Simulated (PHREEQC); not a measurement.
PHREEQC input (ion-association model, wateq4f.dat):

```
SOLUTION 1
  temp 25
  units mol/kgw
  pH 7 charge
  N(5) 0.08792
  Al 0.00064
END
```

Output:

```
Initial solution 1.

-----------------------------Solution composition------------------------------

	Elements           Molality       Moles

	Al                6.400e-04   6.400e-04
	N(5)              8.792e-02   8.792e-02

----------------------------Description of solution----------------------------

                                       pH  =   1.147      Charge balance
                                       pe  =   4.000
                        Activity of water  =   0.997
                 Ionic strength (mol/kgw)  =   8.984e-02
                       Mass of water (kg)  =   1.000e+00
                 Total alkalinity (eq/kg)  =  -8.600e-02
                       Temperature (°C)  =  25.00
                  Electrical balance (eq)  =   2.932e-17
 Percent error, 100*(Cat-|An|)/(Cat+|An|)  =   0.00
                               Iterations  =  14
                                  Total H  = 1.110984e+02
                                  Total O  = 5.576998e+01

----------------------------Distribution of species----------------------------

                                               Log       Log       Log    mole V
   Species          Molality    Activity  Molality  Activity     Gamma  cm³/mol

   H+              8.600e-02   7.136e-02    -1.066    -1.147    -0.081      0.00
   OH-             1.817e-13   1.399e-13   -12.741   -12.854    -0.114     (0)
   H2O             5.551e+01   9.970e-01     1.744    -0.001     0.000     18.07
Al            6.400e-04
   Al+3            6.400e-04   1.193e-04    -3.194    -3.923    -0.729     (0)
   AlOH+2          4.152e-08   1.656e-08    -7.382    -7.781    -0.399     (0)
   Al(OH)2+        2.282e-12   1.813e-12   -11.642   -11.742    -0.100     (0)
   Al(OH)3         3.657e-18   3.733e-18   -17.437   -17.428     0.009     (0)
   Al(OH)4-        1.255e-22   9.831e-23   -21.901   -22.007    -0.106     (0)
H(0)          7.062e-14
   H2              3.531e-14   3.605e-14   -13.452   -13.443     0.009     (0)
N(5)          8.792e-02
   NO3-            8.792e-02   6.700e-02    -1.056    -1.174    -0.118     (0)
O(0)          0.000e+00
   O2              0.000e+00   0.000e+00   -65.505   -65.496     0.009     (0)

------------------------------Saturation indices-------------------------------

  Phase               SI** log IAP   log K(298 K,   1 atm)

  Al(OH)3(a)      -11.29     -0.49   10.80  Al(OH)3
  Boehmite         -9.07     -0.49    8.58  AlOOH
  Diaspore         -7.37     -0.49    6.88  AlOOH
  Gibbsite         -8.60     -0.49    8.11  Al(OH)3
  H2(g)           -10.29    -13.44   -3.15  H2
  H2O(g)           -1.51     -0.00    1.51  H2O
  O2(g)           -62.60    -65.50   -2.89  O2

**For a gas, SI = log10(fugacity). Fugacity = pressure * phi / 1 atm.
  For ideal gases, phi = 1.
```

This is a speciation only: nothing precipitates in the calculation. Species that the database lacks are ignored. Rows of some solids may be left out of the saturation table. The pe isn't typed and stays at its default of 4, so the indices of metals, sulfur and redox gases mean little.
